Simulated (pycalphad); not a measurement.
CALPHAD calculation (pycalphad, COST 507 light-alloy database (1999)), 1 atm. These are 1990s assessments: newer ones move some temperatures and phases. Amounts are mole fractions of atoms. Kinetics are ignored, which matters at the lower temperatures.

### Question
Give the equilibrium state of Si-55.9Ti (at.%) at 1200 K.

### Answer
SI4TI5, fraction 0.944, with 55.6 Ti at.%; SI3TI5, fraction 0.056, with 61.7 Ti at.%.

### Question
Give the equilibrium state of Si-55.9Ti (at.%) at 2300 K.

### Answer
liquid, fraction 0.805, with 54.6 Ti at.%; SI3TI5, fraction 0.195, with 61.2 Ti at.%.

Database names, with the compositions (at.%) that they take in these runs: SI3TI5: Ti 60-62 Si 38-40; SI4TI5: Ti 56 Si 44.
